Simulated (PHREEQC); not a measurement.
Dissolve 1.6 mmol/kgw NiSO4, 0.058 mmol/kgw H3AsO4 and 8.5 mmol/kgw NaH2PO4 at 25 °C. Closed to the air; pH follows from the charge balance.

The numbers come from PHREEQC with the ion-association model, wateq4f.dat.

Problem. Give the saturation index SI = log(IAP/K) of Morenosite (NiSO4:7H2O), Ni(OH)2 (Ni(OH)2), Ni3(PO4)2 (Ni3(PO4)2), before anything precipitates. Which could form?

Solution. Morenosite -3.75; Ni(OH)2 -4.92; Ni3(PO4)2 -3.35. All of them are undersaturated. (pH 4.46.)

H3PO4, which wateq4f.dat lacks, is added to it with the constant of phreeqc.dat. The database has no phosphate complexes of Ni. The database has no arsenate complexes of Ni.
